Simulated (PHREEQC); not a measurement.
Part of a PHREEQC output (ion-association model, phreeqc.dat) (species under 1e-09 mol/kgw left out):

```
Initial solution 1.

-----------------------------Solution composition------------------------------

	Elements           Molality       Moles

	K                 7.100e-03   7.100e-03
	N(5)              3.000e-04   3.000e-04
	P                 7.100e-03   7.100e-03

----------------------------Description of solution----------------------------

                                       pH  =   3.823      Charge balance
                                       pe  =   4.000
    Specific Conductance (µS/cm,  25°C)  = 773
                        Density (g/cm³)  =   0.99772
                               Volume (L)  =   1.00328
                        Activity of water  =   1.000
                 Ionic strength (mol/kgw)  =   7.267e-03
                       Mass of water (kg)  =   1.000e+00
                 Total alkalinity (eq/kg)  =  -3.000e-04
                       Temperature (°C)  =  25.00
                  Electrical balance (eq)  =   1.167e-13
 Percent error, 100*(Cat-|An|)/(Cat+|An|)  =   0.00
                               Iterations  =  11
                                  Total H  = 1.110269e+02
                                  Total O  = 5.553552e+01

----------------------------Distribution of species----------------------------

                                               Log       Log       Log    mole V
   Species          Molality    Activity  Molality  Activity     Gamma  cm³/mol

   H+              1.629e-04   1.504e-04    -3.788    -3.823    -0.035      0.00
   H2O             5.551e+01   9.998e-01     1.744    -0.000     0.000     18.07
K             7.100e-03
   K+              7.100e-03   6.483e-03    -2.149    -2.188    -0.039      9.06
   KHPO4-          3.631e-08   3.328e-08    -7.440    -7.478    -0.038     38.17
N(5)          3.000e-04
   NO3-            3.000e-04   2.735e-04    -3.523    -3.563    -0.040     29.54
P             7.100e-03
   H2PO4-          6.955e-03   6.376e-03    -2.158    -2.195    -0.038     33.27
   H3PO4           1.409e-04   1.411e-04    -3.851    -3.850     0.001     47.41
   HPO4-2          3.741e-06   2.633e-06    -5.427    -5.580    -0.153      6.91
   KHPO4-          3.631e-08   3.328e-08    -7.440    -7.478    -0.038     38.17

------------------------------Saturation indices-------------------------------

  Phase               SI** log IAP   log K(298 K,   1 atm)

  H2(g)           -15.69    -18.80   -3.10  H2
  H2O(g)           -1.50     -0.00    1.50  H2O
  O2(g)           -51.90    -54.79   -2.89  O2

**For a gas, SI = log10(fugacity). Fugacity = pressure * phi / 1 atm.
  For ideal gases, phi = 1.
```

**Question.** What share of the P does its main species hold, and what mean charge does dissolved P carry?

**Answer.** H2PO4- holds 98 % of the P; over all its species the charge per P is -0.98.

No solid was allowed to form. Species that the database lacks are ignored. Rows of some solids may be left out of the saturation table. The pe isn't typed and stays at its default of 4, so the indices of metals, sulfur and redox gases mean little.
